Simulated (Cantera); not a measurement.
Source: NASA polynomial tables (part measured, part estimated), evaluated in Cantera. Values are per mole of reaction as written; species without (g) are pure solids or liquids, kept so even where they would boil at 1 bar.

Between 300 and 1823 K, where is each reaction favourable under standard conditions?
- 2 N(g) + 12 LiOH ⇌ 6 Li2O + 3 H2O2(g) + 2 NH3(g)


- 2 N(g) + 12 LiOH ⇌ 6 Li2O + 3 H2O2(g) + 2 NH3(g): ΔG° is 633 kJ at 300 K and 571 kJ at 1823 K; it stays positive (K < 1). ΔH° is 230 kJ and ΔS° -187 J/K at 1823 K.
